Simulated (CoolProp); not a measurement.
A simple Rankine cycle with acetone: condensing at 326.15 K, boiler at 3.76 MPa, turbine inlet 498.2 K, turbine efficiency 0.65, pump efficiency 0.6, no recuperator. Each further row changes one setting.

Values from CoolProp's reference Helmholtz-energy equation of state, Lemmon 2006. It is a short technical equation, of lower accuracy than the large ones.

| case | thermal efficiency (%) | net work (kJ/kg) | heat in (kJ/kg) | turbine exit temperature (K) | volume ratio over the turbine |
|---|---|---|---|---|---|
| as stated | 15.5 | 101 | 648 | 353.6 | 54.3 |
| turbine inlet 518.2 K | 16.2 | 117 | 719 | 388.8 | 47.4 |
| condensing temperature 318.15 K | 16.3 | 109 | 665 | 347.1 | 71.5 |
| boiler pressure 2.63 MPa | 15.3 | 109 | 712 | 389.0 | 30.7 |
| turbine efficiency 0.55 | 13.0 | 83.9 | 648 | 364.4 | 56.2 |
